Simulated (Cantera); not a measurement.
Feed: 1 mol Ti(NMe2)4, 22 mol N2, 1.5 mol H2, equilibrated at 1.80 mbar.

Equilibrium computed with Cantera from the NASA thermochemical tables; the gas is ideal and each condensed phase is pure. Candidate condensed phases: C, C6H6, C7H8, C8H18, Ti, TiC, TiN; 93 gas species. The feed counts by its element totals alone. TiC: taken at fixed stoichiometry. Kinetics and transport are ignored. All values below are at 2073 K.

Base state: N2 0.624, H2 0.331, H 0.0356, HCN 0.00884, HNC 0.000571, C2H2 (acetylene) 0.000405, CN 2.63e-5 (mole fractions); condensed: C(graphite) + TiC(s).

Problem. What changes in the equilibrium state with this change: pressure from 1.80 mbar to 10.0 mbar?

Solution. 
```json
[
 {"species": "N2", "before": "0.624", "after": "0.630"},
 {"species": "H2", "before": "0.331", "after": "0.344"},
 {"species": "H", "before": "0.0356", "after": "0.0154"},
 {"species": "CN", "before": "2.63e-5", "after": "1.12e-5"},
 {"species": "C2H2 (acetylene)", "before": "0.000405", "after": "0.000422"},
 {"species": "HNC", "before": "0.000571", "after": "0.000585"},
 {"species": "HCN", "before": "0.00884", "after": "0.00906"},
 {"species": "C(graphite), mol", "before": "6.61", "after": "6.60"},
 {"species": "TiC(s), mol", "before": "1.000", "after": "1.000"}
]
```
